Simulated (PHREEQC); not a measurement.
Sulfide liquor: speciation

Consider water at 25 °C with 0.004 mol/kgw Na2S, 0.029 mol/kgw NaCl and 0.095 mol/kgw NaAsO2. Closed to the air; pH follows from the charge balance.

Model: ion-association model, wateq4f.dat, run in PHREEQC.

Precipitation was switched off in this run.

Estimate the pH, ionic strength.

pH 11.65; ionic strength 0.132 mol/kgw.

In which forms is As present?

H2AsO3- 98 %, AsS(OH)(HS)- 1.1 % of the As.

The polysulfide entries of wateq4f.dat were taken out for this run.
